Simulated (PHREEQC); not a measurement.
Part of a PHREEQC output (ion-association model, phreeqc.dat) (species under 1e-09 mol/kgw left out):

```
Initial solution 1.

-----------------------------Solution composition------------------------------

	Elements           Molality       Moles

	Al                1.200e-01   1.200e-01
	Cl                3.656e-01   3.656e-01
	K                 5.600e-03   5.600e-03
	S(6)              8.800e-03   8.800e-03

----------------------------Description of solution----------------------------

                                       pH  =   1.882      Charge balance
                                       pe  =   4.000
    Specific Conductance (µS/cm,  13°C)  = 22262
                        Density (g/cm³)  =   1.01432
                               Volume (L)  =   1.00292
                        Activity of water  =   0.991
                 Ionic strength (mol/kgw)  =   7.068e-01
                       Mass of water (kg)  =   1.000e+00
                 Total alkalinity (eq/kg)  =  -1.760e-02
                       Temperature (°C)  =  13.00
                  Electrical balance (eq)  =   1.148e-10
 Percent error, 100*(Cat-|An|)/(Cat+|An|)  =   0.00
                               Iterations  =  12
                                  Total H  = 1.110301e+02
                                  Total O  = 5.554143e+01

----------------------------Distribution of species----------------------------

                                               Log       Log       Log    mole V
   Species          Molality    Activity  Molality  Activity     Gamma  cm³/mol

   H+              1.734e-02   1.312e-02    -1.761    -1.882    -0.121      0.00
   H2O             5.551e+01   9.913e-01     1.744    -0.004     0.000     18.03
Al            1.200e-01
   Al+3            1.126e-01   9.145e-03    -0.949    -2.039    -1.090    -39.60
   AlSO4+          7.375e-03   4.783e-03    -2.132    -2.320    -0.188     (0)
   Al(SO4)2-       4.280e-05   2.776e-05    -4.369    -4.557    -0.188     (0)
   AlHSO4+2        1.576e-05   5.105e-06    -4.802    -5.292    -0.490     (0)
   AlOH+2          1.466e-05   3.080e-06    -4.834    -5.511    -0.677    -26.27
Cl            3.656e-01
   Cl-             3.656e-01   2.314e-01    -0.437    -0.636    -0.199     18.26
K             5.600e-03
   K+              5.594e-03   3.499e-03    -2.252    -2.456    -0.204      9.24
   KSO4-           5.678e-06   3.844e-06    -5.246    -5.415    -0.169     34.37
S(6)          8.800e-03
   AlSO4+          7.375e-03   4.783e-03    -2.132    -2.320    -0.188     (0)
   SO4-2           1.062e-03   1.945e-04    -2.974    -3.711    -0.737     15.19
   HSO4-           2.566e-04   1.935e-04    -3.591    -3.713    -0.122     39.90
   Al(SO4)2-       4.280e-05   2.776e-05    -4.369    -4.557    -0.188     (0)
   AlHSO4+2        1.576e-05   5.105e-06    -4.802    -5.292    -0.490     (0)
   KSO4-           5.678e-06   3.844e-06    -5.246    -5.415    -0.169     34.37

------------------------------Saturation indices-------------------------------

  Phase               SI** log IAP   log K(286 K,   1 atm)

  Al(OH)3(a)       -8.02      3.60   11.61  Al(OH)3
  Alunite          -4.87     -4.73    0.14  KAl3(SO4)2(OH)6
  Gibbsite         -5.21      3.60    8.81  Al(OH)3
  H2(g)           -11.79    -14.86   -3.07  H2
  H2O(g)           -1.83     -0.00    1.83  H2O
  O2(g)           -63.91    -66.70   -2.79  O2
  Sylvite          -3.93     -3.09    0.84  KCl

**For a gas, SI = log10(fugacity). Fugacity = pressure * phi / 1 atm.
  For ideal gases, phi = 1.
```

Problem. What share of the S does its main species hold, and what mean charge does dissolved S carry?

Solution. AlSO4+ holds 84 % of the S; over all its species the charge per S is 0.57.

No solid was allowed to form. Ionic strength above about 0.7 mol/kgw puts this run outside the model's range. Complexes and solids missing from the database can't appear. Constants without temperature data keep their 25 °C values here. Rows of some solids may be left out of the saturation table. The pe isn't typed and stays at its default of 4, so the indices of metals, sulfur and redox gases mean little. Solids whose constants lack an enthalpy keep their 25 °C log K in the table.
